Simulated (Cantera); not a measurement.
An adiabatic, constant-volume homogeneous reactor starts with C2H4 : O2 : N2 = 1 : 8.11 : 30.5 (molar parts), equivalence ratio 0.37, at 1775 K and 10.0 bar. Integrator tolerance rtol = 1e-08.

Computed with Cantera and GRI-Mech 3.0 (53 species, 325 reactions). GRI-Mech 3.0 was tuned for natural gas; its chemistry of ethylene as a main component is partial and can be far from experiment.

Q: What does this change do: pressure from 10.0 bar to 2.20 bar?

A: 
```csv
quantity,before,after
time of steepest temperature rise,2.19 µs,8.50 µs
temperature at 6.00 s,2706 K,2655 K
equilibrium temperature,2706 K,2655 K
x(C2H4) at 6.00 s,<1e-12 (gas-phase equilibrium <1e-12),<1e-12 (gas-phase equilibrium <1e-12)
x(O2) at 6.00 s,0.115 (gas-phase equilibrium 0.115),0.115 (gas-phase equilibrium 0.115)
x(CO2) at 6.00 s,0.0466 (gas-phase equilibrium 0.0466),0.0443 (gas-phase equilibrium 0.0443)
x(CH2O) at 6.00 s,1.13e-11 (gas-phase equilibrium 1.13e-11),6.60e-12 (gas-phase equilibrium 6.60e-12)
x(C2H) at 6.00 s,<1e-12 (gas-phase equilibrium <1e-12),<1e-12 (gas-phase equilibrium <1e-12)
x(HO2) at 6.00 s,1.99e-5 (gas-phase equilibrium 1.99e-5),1.19e-5 (gas-phase equilibrium 1.19e-5)
```

Q: What does this change do: O2 8.11 to 3.7 parts?

A: 
| quantity | before | after |
|---|---|---|
| time of steepest temperature rise | 2.19 µs | 2.64 µs |
| temperature at 6.00 s | 2706 K | 2799 K |
| equilibrium temperature | 2706 K | 2799 K |
| x(C2H4) at 6.00 s | <1e-12 (gas-phase equilibrium <1e-12) | <1e-12 (gas-phase equilibrium <1e-12) |
| x(O2) at 6.00 s | 0.115 (gas-phase equilibrium 0.115) | 0.0187 (gas-phase equilibrium 0.0187) |
| x(CO2) at 6.00 s | 0.0466 (gas-phase equilibrium 0.0466) | 0.0440 (gas-phase equilibrium 0.0440) |
| x(CH2O) at 6.00 s | 1.13e-11 (gas-phase equilibrium 1.13e-11) | 1.58e-10 (gas-phase equilibrium 1.58e-10) |
| x(C2H) at 6.00 s | <1e-12 (gas-phase equilibrium <1e-12) | <1e-12 (gas-phase equilibrium <1e-12) |
| x(HO2) at 6.00 s | 1.99e-5 (gas-phase equilibrium 1.99e-5) | 6.64e-6 (gas-phase equilibrium 6.64e-6) |

Q: What does this change do: constant pressure in place of constant volume?

A: 
| quantity | before | after |
|---|---|---|
| time of steepest temperature rise | 2.19 µs | 2.24 µs |
| temperature at 6.00 s | 2706 K | 2547 K |
| equilibrium temperature | 2706 K | 2547 K |
| x(C2H4) at 6.00 s | <1e-12 (gas-phase equilibrium <1e-12) | <1e-12 (gas-phase equilibrium <1e-12) |
| x(O2) at 6.00 s | 0.115 (gas-phase equilibrium 0.115) | 0.118 (gas-phase equilibrium 0.118) |
| x(CO2) at 6.00 s | 0.0466 (gas-phase equilibrium 0.0466) | 0.0482 (gas-phase equilibrium 0.0482) |
| x(CH2O) at 6.00 s | 1.13e-11 (gas-phase equilibrium 1.13e-11) | 2.72e-12 (gas-phase equilibrium 2.72e-12) |
| x(C2H) at 6.00 s | <1e-12 (gas-phase equilibrium <1e-12) | <1e-12 (gas-phase equilibrium <1e-12) |
| x(HO2) at 6.00 s | 1.99e-5 (gas-phase equilibrium 1.99e-5) | 1.28e-5 (gas-phase equilibrium 1.28e-5) |
